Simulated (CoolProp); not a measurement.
A single-stage vapour-compression cycle with the fluid: evaporating at 307.15 K (dew point), condensing at 368.15 K (bubble point), superheat 10 K, subcooling 8 K, compressor efficiency 0.65, no pressure losses. The same conditions are run with several fluids, on thermodynamics alone (safety and materials aside).

Model: reference Helmholtz-energy equation of state of each fluid (isopentane: Lemmon 2006; isobutene: Lemmon 2005; chloromethane (R40): Thol 2014; R245fa: Akasaka 2015; tetrahydrofuran: Fiedler 2023; R236FA: Pan 2012), in CoolProp.

```json
[
 {"fluid": "isopentane", "cooling COP": "2.54", "pressure ratio": "5.19", "discharge temperature (K)": "373.2", "refrigerating effect (kJ/kg)": "225", "volumetric capacity (kJ/m³)": "804"},
 {"fluid": "isobutene", "cooling COP": "2.45", "pressure ratio": "4.19", "discharge temperature (K)": "385.2", "refrigerating effect (kJ/kg)": "228", "volumetric capacity (kJ/m³)": "2130"},
 {"fluid": "chloromethane (R40)", "cooling COP": "2.55", "pressure ratio": "3.97", "discharge temperature (K)": "449.2", "refrigerating effect (kJ/kg)": "280", "volumetric capacity (kJ/m³)": "4490"},
 {"fluid": "R245fa", "cooling COP": "2.48", "pressure ratio": "5.52", "discharge temperature (K)": "381.1", "refrigerating effect (kJ/kg)": "120", "volumetric capacity (kJ/m³)": "1330"},
 {"fluid": "tetrahydrofuran", "cooling COP": "2.88", "pressure ratio": "7.54", "discharge temperature (K)": "411.9", "refrigerating effect (kJ/kg)": "352", "volumetric capacity (kJ/m³)": "308"},
 {"fluid": "R236FA", "cooling COP": "2.19", "pressure ratio": "4.79", "discharge temperature (K)": "376.6", "refrigerating effect (kJ/kg)": "78.0", "volumetric capacity (kJ/m³)": "1820"}
]
```
